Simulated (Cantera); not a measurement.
Cantera run, input and output.

```python
import numpy as np
import cantera as ct

gas = ct.Solution("gri30.yaml")


def delay(T, t_max=10):
    gas.TPX = T, 200000, {'C2H4': 1, 'O2': 3.85, 'N2': 14.5}
    reactor = ct.IdealGasConstPressureReactor(gas, clone=False)
    net = ct.ReactorNet([reactor])
    net.rtol, net.atol = 1e-8, 1e-16
    while net.time < t_max:
        t_old, T_old = net.time, reactor.T
        net.step()
        if reactor.T > T + 400:  # ignition: a rise of 400 K
            return t_old + (T + 400 - T_old) / (reactor.T - T_old) * (net.time - t_old)
    return np.nan


taus = []
for T in [1125, 1200, 1275, 1350, 1425]:
    taus.append(delay(T))
    print(f"T0 = {T:6g} K   tau = {taus[-1]:.4e} s")

# d ln(tau) / d ln(k), from doubling and halving each rate constant
T, sens = 1275, []
for i in range(gas.n_reactions):
    gas.set_multiplier(2.0, i)
    up = delay(T)
    gas.set_multiplier(0.5, i)
    down = delay(T)
    gas.set_multiplier(1.0, i)
    sens.append((np.log(up / down) / np.log(4.0), gas.reaction(i).equation))
sens.sort(key=lambda x: -abs(x[0]))
print(f"sensitivities at {T} K")
for s, eq in sens[:10]:
    print(f"{s:8.3f}  {eq}")
```

Result:

```
T0 =   1125 K   tau = 3.7466e-03 s
T0 =   1200 K   tau = 4.8114e-04 s
T0 =   1275 K   tau = 1.0345e-04 s
T0 =   1350 K   tau = 4.6656e-05 s
T0 =   1425 K   tau = 2.8002e-05 s
sensitivities at 1275 K
  -1.201  C2H3 + O2 <=> CH2CHO + O
  -1.072  H + O2 <=> O + OH
   1.056  C2H3 + O2 <=> CH2O + HCO
  -1.056  C2H4 + O <=> CH2CHO + H
   1.002  C2H4 + O <=> CH3 + HCO
   0.385  C2H4 + H (+M) <=> C2H5 (+M)
   0.293  H + O2 + N2 <=> HO2 + N2
  -0.220  HCO + M <=> CO + H + M
   0.213  HCO + O2 <=> CO + HO2
  -0.201  C2H4 + OH <=> C2H3 + H2O
```

Detailed kinetics in Cantera: GRI-Mech 3.0 (53 species, 325 reactions). GRI-Mech 3.0 was tuned for natural gas; its chemistry of ethylene as a main component is partial and can be far from experiment.
